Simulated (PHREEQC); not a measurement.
PHREEQC input (ion-association model, wateq4f.dat):

```
SOLUTION_MASTER_SPECIES
  An  An-  0  An  62.0  # stands for a non-complexing anion
SOLUTION_SPECIES
  An- = An-
    -log_k 0
    -gamma 3.0 0
  SO4-2 + 10H+ + 8e- = H2S + 4H2O  # shut off: sulfate is not reduced
    -log_k -100
    -delta_h 0
    -analytic -100
PHASES
  Fix_H+
    H+ = H+
    -log_k 0
SOLUTION 1
  temp 25
  units mmol/kgw
  pH 7 charge
  Cl 0.0636
  Ca 0.028
  S(6) 0.014
  Cu(2) 0.014
  Mn(2) 0.0038
  Na 300
  An 300
END
SELECTED_OUTPUT 1
  -reset false
  -pH true
  -pe true
  -ionic_strength true
  -water true
  -totals Ca Cl Cu Mn Na S Cu(1) Cu(2) Mn(2) Mn(3)
    Mn(6) Mn(7) S(-2) S(6)
  -molalities Hfo_wOH Hfo_wOH2+ Hfo_wO- Hfo_sOH Hfo_sOH2+ Hfo_sO- Hfo_sOCu+ Hfo_wOCu+ Hfo_sOMn+ Hfo_wOMn+
    Hfo_sOHCa+2 Hfo_wOCa+ Hfo_wSO4- Hfo_wOHSO4-2
  -saturation_indices Gypsum Portlandite Pyrochroite Tenorite Brochantite Antlerite Atacamite Halite Mirabilite Chalcanthite
USER_PUNCH 1
  -headings sigma psi
  10 PUNCH EDL("sigma", "Hfo"), EDL("psi", "Hfo")
PRINT
  -reset false
USE solution 1
SURFACE 1
  Hfo_wOH 9.21348e-05 600 0.041
  Hfo_sOH 2.30337e-06
EQUILIBRIUM_PHASES 1
  Fix_H+ -4 HAn 10
    -force_equality true
END
# ... the last block is repeated for the other 12 points of pH, with NaOH or the acid as the point needs
```

Selected output (columns that matter, 13 of 13 rows; pH added in front):

```
pH	mu	Ca	Cu	Mn	Na	S	si_Gypsum	si_Portlandite	si_Pyrochroite	si_Tenorite	si_Brochantite	si_Antlerite	si_Atacamite	si_Halite
4	0.30031	2.8e-05	1.3958e-05	3.8e-06	0.3	9.3341e-06	-6.2909	-19.901	-13.167	-5.0172	-18.709	-14.257	-10.502	-6.6084
4.5	0.30022	2.8e-05	1.3657e-05	3.8e-06	0.3	9.9849e-06	-6.2608	-18.901	-12.167	-4.0267	-15.717	-12.255	-9.0213	-6.6083
5	0.30018	2.8e-05	1.2326e-05	3.7998e-06	0.3	1.1103e-05	-6.2144	-17.901	-11.167	-3.0713	-12.849	-10.343	-7.6106	-6.6083
5.5	0.30016	2.8e-05	9.2312e-06	3.7995e-06	0.3	1.2368e-05	-6.1674	-16.901	-10.167	-2.1975	-10.307	-8.6747	-6.3629	-6.6083
6	0.30013	2.8e-05	3.942e-06	3.7983e-06	0.3	1.327e-05	-6.1368	-15.901	-9.1668	-1.5704	-8.7679	-7.763	-5.6088	-6.6083
6.5	0.30012	2.8e-05	9.1166e-07	3.7911e-06	0.3	1.3733e-05	-6.1219	-14.901	-8.1676	-1.231	-8.3951	-7.7297	-5.4299	-6.6083
7	0.30012	2.7999e-05	2.2756e-07	3.7463e-06	0.30001	1.3922e-05	-6.116	-13.901	-7.1728	-1.0079	-8.4969	-8.0545	-5.4838	-6.6083
7.5	0.30012	2.7993e-05	1.5093e-07	3.492e-06	0.30002	1.3981e-05	-6.1142	-12.901	-6.2034	-0.8075	-8.6935	-8.4515	-5.583	-6.6083
8	0.30013	2.796e-05	2.0971e-07	2.5491e-06	0.30003	1.3996e-05	-6.1143	-11.901	-5.3404	-0.5949	-8.8425	-8.8131	-5.6577	-6.6083
8.5	0.30013	2.7783e-05	3.4657e-07	1.0656e-06	0.30004	1.3999e-05	-6.1169	-10.904	-4.7202	-0.3676	-8.9331	-9.131	-5.7031	-6.6083
9	0.30014	2.6824e-05	5.8773e-07	2.5354e-07	0.30006	1.4e-05	-6.1322	-9.9192	-4.3468	-0.1368	-9.01	-9.4387	-5.7415	-6.6082
9.5	0.30017	2.3301e-05	1.1951e-06	5.9187e-08	0.3001	1.4e-05	-6.1934	-8.9805	-3.9882	0.1717	-8.7762	-9.5134	-5.6246	-6.6082
10	0.30027	1.69e-05	3.074e-06	1.9018e-08	0.30022	1.4e-05	-6.3332	-8.1202	-3.5101	0.5818	-8.1358	-9.2831	-5.3044	-6.608
```

Along this series the solution becomes supersaturated in solids that the run did not let form, among them Tenorite. The database's constant for dissolved Cu(OH)2 is higher than later reviews accept.
